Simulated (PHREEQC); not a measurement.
Predominance of Mn at 25 °C: total Mn 0.001 mol/kgw, F 0.011, in an inert sodium salt; pH is set by adding NaOH or an inert acid, and the ionic strength runs from 0.038 to 0.18 mol/kgw over the map. No CO2 enters from the air. The second axis is pe, inside the stability field of water, with full redox equilibrium. The run lets Pyrochroite, Pyrolusite, Manganite, Hausmannite, Bixbyite precipitate or redissolve, and no other solid.  Each point names the form that holds most of the Mn.

Equilibrium calculation in PHREEQC: ion-association model, wateq4f.dat.

**Question.** At pe = 7, how does the predominant form change with pH (grid from 1 to 13, step 1)?

**Answer.** Mn+2 at pH 1 to 7; Bixbyite (solid) at pH 8 to 9; Pyrolusite (solid) at pH 10 to 13.

**Question.** At pe = 10, how does the predominant form change with pH (grid from 1 to 10, step 1)?

**Answer.** Mn+2 at pH 1 to 6; Pyrolusite (solid) at pH 7 to 10.

Phases and species missing from the database can't appear, and slow reactions may keep a real system off this map.
